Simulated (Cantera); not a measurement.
Feed: 1 mol CH₃SiH₃, a varied amount of H₂, equilibrated at 338 Torr.

Method: chemical equilibrium by Gibbs-energy minimisation in Cantera with the NASA 1993 tables (ideal gas, pure condensed phases). Candidate condensed phases: C, C₆H₆, C₇H₈, C₈H₁₈, Si, SiC; 87 gas species. The feed counts by its element totals alone. Mutual solubility and eutectic melting of coexisting phases are not modelled. Rates play no part.

Question: What condenses at these points (T in K, n(H₂) in mol): (2323, 72); (2473, 940); (1423, 1100); (1723, 800); (2623, 650); (1723, 1500)?

Answer: 
```tsv
T (K)	n(H₂) in mol	condensed phases	Si condensed (%)
2323	72	SiC	87.6
2473	940	gas only	0.0
1423	1100	Si + SiC	99.9
1723	800	SiC	99.0
2623	650	gas only	0.0
1723	1500	SiC	98.0
```
